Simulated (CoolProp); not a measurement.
A single-stage vapour-compression cycle with the fluid: evaporating at 194.15 K (dew point), condensing at 253.15 K (bubble point), superheat 2 K, subcooling 8 K, compressor efficiency 0.85, no pressure losses. The same conditions are run with several fluids, on thermodynamics alone (safety and materials aside).

Computed with CoolProp (reference Helmholtz-energy equation of state of each fluid (hydrogen chloride: Thol 2018; CHF3 (R23): Penoncello 2003; propylene: Lemmon 2013; C2F6 (R116): Lemmon 2006; ethylene: Smukala 2000; CH3F (R41): Lemmon 2006)).

```csv
fluid,cooling COP,pressure ratio,discharge temperature (K),refrigerating effect (kJ/kg),volumetric capacity (kJ/m³)
hydrogen chloride,2.07,10.5,413.0,351,___
CHF3 (R23),2.14,11.6,324.7,171,923
propylene,2.32,16.4,313.9,___,176
C2F6 (R116),1.98,10.9,261.9,66.6,567
ethylene,2.01,7.11,321.0,307,2030
CH3F (R41),2.14,11.6,___,381,___
```

Question: Fill in the missing entries.

Answer: 
- hydrogen chloride, volumetric capacity (kJ/m³): 1150
- propylene, refrigerating effect (kJ/kg): 363
- CH3F (R41), discharge temperature (K): 365.6
- CH3F (R41), volumetric capacity (kJ/m³): 810
